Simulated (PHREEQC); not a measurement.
PHREEQC input (ion-association model, wateq4f.dat):

```
SOLUTION 1
  temp 83
  units mg/L
  pH 3.45
  pe 9.8
  Na 61.6
  K 38.5
  Ca 199
  Mg 98
  Cl 276 charge
  S(6) 820 as SO4
  Zn 0.44
  Li 0.0187
  Al 0.776
  Fe(3) 25.8
END
```

Output (species under 1e-12 mol/kgw left out):

```
Initial solution 1.

-----------------------------Solution composition------------------------------

	Elements           Molality       Moles

	Al                2.880e-05   2.880e-05
	Ca                4.973e-03   4.973e-03
	Cl                6.130e-03   6.130e-03  Charge balance
	Fe(3)             4.627e-04   4.627e-04
	K                 9.861e-04   9.861e-04
	Li                2.699e-06   2.699e-06
	Mg                4.037e-03   4.037e-03
	Na                2.684e-03   2.684e-03
	S(6)              8.549e-03   8.549e-03
	Zn                6.741e-06   6.741e-06

----------------------------Description of solution----------------------------

                                       pH  =   3.450
                                       pe  =   9.800
                        Activity of water  =   1.000
                 Ionic strength (mol/kgw)  =   2.622e-02
                       Mass of water (kg)  =   1.000e+00
                 Total alkalinity (eq/kg)  =  -9.741e-04
                       Temperature (°C)  =  83.00
                  Electrical balance (eq)  =  -7.615e-14
 Percent error, 100*(Cat-|An|)/(Cat+|An|)  =  -0.00
                               Iterations  =   9
                                  Total H  = 1.110141e+02
                                  Total O  = 5.554121e+01

----------------------------Distribution of species----------------------------

                                               Log       Log       Log    mole V
   Species          Molality    Activity  Molality  Activity     Gamma  cm³/mol

   H+              4.096e-04   3.548e-04    -3.388    -3.450    -0.062      0.00
   OH-             9.381e-10   7.836e-10    -9.028    -9.106    -0.078     (0)
   H2O             5.551e+01   9.996e-01     1.744    -0.000     0.000     18.58
Al            2.880e-05
   AlSO4+          1.977e-05   1.665e-05    -4.704    -4.779    -0.075     (0)
   Al+3            4.352e-06   1.195e-06    -5.361    -5.923    -0.561     (0)
   AlOH+2          1.889e-06   9.746e-07    -5.724    -6.011    -0.287     (0)
   Al(SO4)2-       1.838e-06   1.548e-06    -5.736    -5.810    -0.075     (0)
   Al(OH)2+        9.470e-07   8.025e-07    -6.024    -6.096    -0.072     (0)
   Al(OH)3         5.881e-09   5.917e-09    -8.231    -8.228     0.003     (0)
   AlHSO4+2        2.502e-09   1.246e-09    -8.602    -8.904    -0.303     (0)
   Al(OH)4-        1.735e-10   1.461e-10    -9.761    -9.835    -0.075     (0)
Ca            4.973e-03
   Ca+2            3.603e-03   1.856e-03    -2.443    -2.731    -0.288     (0)
   CaSO4           1.360e-03   1.368e-03    -2.867    -2.864     0.003     (0)
   CaHSO4+         9.605e-06   8.070e-06    -5.017    -5.093    -0.076     (0)
   CaOH+           1.020e-12   8.679e-13   -11.991   -12.062    -0.070     (0)
Cl            6.130e-03
   Cl-             6.130e-03   5.125e-03    -2.213    -2.290    -0.078     (0)
   ZnCl+           3.295e-07   2.763e-07    -6.482    -6.559    -0.076     (0)
   FeCl+2          2.233e-07   1.139e-07    -6.651    -6.944    -0.292     (0)
   ZnCl2           1.792e-09   1.802e-09    -8.747    -8.744     0.003     (0)
   FeCl2+          6.658e-10   5.594e-10    -9.177    -9.252    -0.076     (0)
   ZnCl3-          1.654e-11   1.387e-11   -10.782   -10.858    -0.076     (0)
   ZnOHCl          1.119e-12   1.126e-12   -11.951   -11.949     0.003     (0)
Fe(3)         4.627e-04
   Fe(OH)2+        3.475e-04   2.945e-04    -3.459    -3.531    -0.072     (0)
   FeOH+2          9.817e-05   5.007e-05    -4.008    -4.300    -0.292     (0)
   FeSO4+          1.408e-05   1.190e-05    -4.851    -4.924    -0.073     (0)
   Fe(OH)3         8.820e-07   8.874e-07    -6.055    -6.052     0.003     (0)
   Fe(SO4)2-       8.790e-07   7.385e-07    -6.056    -6.132    -0.076     (0)
   Fe+3            5.748e-07   1.579e-07    -6.240    -6.802    -0.561     (0)
   FeCl+2          2.233e-07   1.139e-07    -6.651    -6.944    -0.292     (0)
   Fe2(OH)2+4      1.472e-07   9.073e-09    -6.832    -8.042    -1.210     (0)
   FeHSO4+2        3.460e-08   1.724e-08    -7.461    -7.763    -0.303     (0)
   FeCl2+          6.658e-10   5.594e-10    -9.177    -9.252    -0.076     (0)
   Fe3(OH)4+5      4.924e-10   6.327e-12    -9.308   -11.199    -1.891     (0)
   Fe(OH)4-        1.894e-11   1.605e-11   -10.723   -10.795    -0.072     (0)
K             9.861e-04
   K+              9.500e-04   7.943e-04    -3.022    -3.100    -0.078     (0)
   KSO4-           3.606e-05   3.056e-05    -4.443    -4.515    -0.072     (0)
Li            2.699e-06
   Li+             2.671e-06   2.273e-06    -5.573    -5.643    -0.070     (0)
   LiSO4-          2.756e-08   2.329e-08    -7.560    -7.633    -0.073     (0)
Mg            4.037e-03
   Mg+2            2.019e-03   1.057e-03    -2.695    -2.976    -0.281     (0)
   MgSO4           2.019e-03   2.031e-03    -2.695    -2.692     0.003     (0)
   MgOH+           1.016e-09   8.670e-10    -8.993    -9.062    -0.069     (0)
Na            2.684e-03
   Na+             2.642e-03   2.226e-03    -2.578    -2.653    -0.074     (0)
   NaSO4-          4.202e-05   3.561e-05    -4.377    -4.448    -0.072     (0)
S(6)          8.549e-03
   SO4-2           4.612e-03   2.347e-03    -2.336    -2.630    -0.293     (0)
   MgSO4           2.019e-03   2.031e-03    -2.695    -2.692     0.003     (0)
   CaSO4           1.360e-03   1.368e-03    -2.867    -2.864     0.003     (0)
   HSO4-           4.295e-04   3.616e-04    -3.367    -3.442    -0.075     (0)
   NaSO4-          4.202e-05   3.561e-05    -4.377    -4.448    -0.072     (0)
   KSO4-           3.606e-05   3.056e-05    -4.443    -4.515    -0.072     (0)
   AlSO4+          1.977e-05   1.665e-05    -4.704    -4.779    -0.075     (0)
   FeSO4+          1.408e-05   1.190e-05    -4.851    -4.924    -0.073     (0)
   CaHSO4+         9.605e-06   8.070e-06    -5.017    -5.093    -0.076     (0)
   ZnSO4           1.871e-06   1.882e-06    -5.728    -5.725     0.003     (0)
   Al(SO4)2-       1.838e-06   1.548e-06    -5.736    -5.810    -0.075     (0)
   Fe(SO4)2-       8.790e-07   7.385e-07    -6.056    -6.132    -0.076     (0)
   Zn(SO4)2-2      4.959e-08   2.470e-08    -7.305    -7.607    -0.303     (0)
   FeHSO4+2        3.460e-08   1.724e-08    -7.461    -7.763    -0.303     (0)
   LiSO4-          2.756e-08   2.329e-08    -7.560    -7.633    -0.073     (0)
   AlHSO4+2        2.502e-09   1.246e-09    -8.602    -8.904    -0.303     (0)
Zn            6.741e-06
   Zn+2            4.489e-06   2.354e-06    -5.348    -5.628    -0.280     (0)
   ZnSO4           1.871e-06   1.882e-06    -5.728    -5.725     0.003     (0)
   ZnCl+           3.295e-07   2.763e-07    -6.482    -6.559    -0.076     (0)
   Zn(SO4)2-2      4.959e-08   2.470e-08    -7.305    -7.607    -0.303     (0)
   ZnCl2           1.792e-09   1.802e-09    -8.747    -8.744     0.003     (0)
   ZnOH+           3.442e-10   2.892e-10    -9.463    -9.539    -0.076     (0)
   ZnCl3-          1.654e-11   1.387e-11   -10.782   -10.858    -0.076     (0)
   ZnOHCl          1.119e-12   1.126e-12   -11.951   -11.949     0.003     (0)

------------------------------Saturation indices-------------------------------

  Phase               SI** log IAP   log K(356 K,   1 atm)

  Al(OH)3(a)       -3.21      4.43    7.64  Al(OH)3
  AlumK            -9.98    -14.28   -4.31  KAl(SO4)2:12H2O
  Alunite           1.97     -5.43   -7.40  KAl3(SO4)2(OH)6
  Basaluminite    -14.52      8.18   22.70  Al4(OH)10SO4
  Bianchite        -6.47     -8.26   -1.78  ZnSO4:6H2O
  Boehmite         -0.79      4.43    5.22  AlOOH
  Brucite          -9.68      3.92   13.61  Mg(OH)2
  Diaspore          0.49      4.43    3.93  AlOOH
  Epsomite         -3.80     -5.61   -1.80  MgSO4:7H2O
  Fe(OH)2.7Cl.3     4.87      1.83   -3.04  Fe(OH)2.7Cl0.3
  Fe(OH)3(a)       -1.34      3.55    4.89  Fe(OH)3
  Gibbsite         -0.96      4.43    5.39  Al(OH)3
  Goethite          6.28      3.55   -2.73  FeOOH
  Goslarite        -6.69     -8.26   -1.57  ZnSO4:7H2O
  Gypsum           -0.61     -5.36   -4.76  CaSO4:2H2O
  H2(g)           -26.50    -29.86   -3.36  H2
  H2O(g)           -0.25     -0.00    0.25  H2O
  Halite           -6.63     -4.94    1.69  NaCl
  Hematite         14.79      7.10   -7.69  Fe2O3
  Jarosite(ss)      1.71     -8.12   -9.83  (K0.77Na0.03H0.2)Fe3(SO4)2(OH)6
  Jarosite-K        4.88     -8.07  -12.94  KFe3(SO4)2(OH)6
  Jarosite-Na       1.98     -7.62   -9.60  NaFe3(SO4)2(OH)6
  JarositeH         3.56     -8.42  -11.97  (H3O)Fe3(SO4)2(OH)6
  Jurbanite        -1.87     -5.10   -3.23  AlOHSO4
  Maghemite         0.71      7.10    6.39  Fe2O3
  Mirabilite       -9.09     -7.94    1.15  Na2SO4:10H2O
  O2(g)           -13.88    -16.99   -3.11  O2
  Portlandite     -14.93      4.17   19.10  Ca(OH)2
  Thenardite       -7.69     -7.93   -0.25  Na2SO4
  Zincite(c)       -7.26      1.27    8.53  ZnO
  Zincosite        -8.98     -8.26    0.72  ZnSO4
  Zn(OH)2-a       -11.18      1.27   12.45  Zn(OH)2
  Zn(OH)2-b       -10.48      1.27   11.75  Zn(OH)2
  Zn(OH)2-c       -10.93      1.27   12.20  Zn(OH)2
  Zn(OH)2-e       -10.23      1.27   11.50  Zn(OH)2
  Zn(OH)2-g       -10.44      1.27   11.71  Zn(OH)2
  Zn2(OH)2SO4     -14.49     -6.99    7.50  Zn2(OH)2SO4
  Zn2(OH)3Cl      -18.40     -3.20   15.20  Zn2(OH)3Cl
  Zn3O(SO4)2      -26.86    -15.24   11.62  ZnO:2ZnSO4
  Zn4(OH)6SO4     -32.84     -4.44   28.40  Zn4(OH)6SO4
  Zn5(OH)8Cl2     -43.62     -5.12   38.50  Zn5(OH)8Cl2
  ZnCl2           -15.15    -10.21    4.94  ZnCl2
  ZnMetal         -46.59    -25.23   21.37  Zn
  ZnO(a)          -10.04      1.27   11.31  ZnO
  ZnSO4:H2O        -6.42     -8.26   -1.84  ZnSO4:H2O

**For a gas, SI = log10(fugacity). Fugacity = pressure * phi / 1 atm.
  For ideal gases, phi = 1.
```

This is a speciation only: nothing precipitates in the calculation. The solution is supersaturated, for example in Jarosite-K, Jarosite-Na, so a real one may precipitate; this is no full list. Constants without temperature data keep their 25 °C values here. Rows of some solids may be left out of the saturation table. Solids whose constants lack an enthalpy keep their 25 °C log K in the table.
